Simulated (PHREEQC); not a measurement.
Predominance of As at 25 °C: total As 3e-05 mol/kgw, in an inert sodium salt; pH is set by adding NaOH or an inert acid, and the ionic strength runs from 0.010 to 0.15 mol/kgw over the map. No CO2 enters from the air. The second axis is pe, inside the stability field of water, with full redox equilibrium. The run lets Arsenolite, As_native precipitate or redissolve, and no other solid.  Each point names the form that holds most of the As.

The numbers come from PHREEQC with the ion-association model, wateq4f.dat.

Problem. At pe = -10, how does the predominant form change with pH (grid from 11 to 13, step 1)?

Solution. As_native (solid) at pH 11; H2AsO3- at pH 12; AsO4-3 at pH 13.

Problem. At pe = 15, how does the predominant form change with pH (grid from 1 to 5, step 1)?

Solution. H3AsO4 (aq) at pH 1 to 2; H2AsO4- at pH 3 to 5.

Phases and species missing from the database can't appear, and slow reactions may keep a real system off this map.
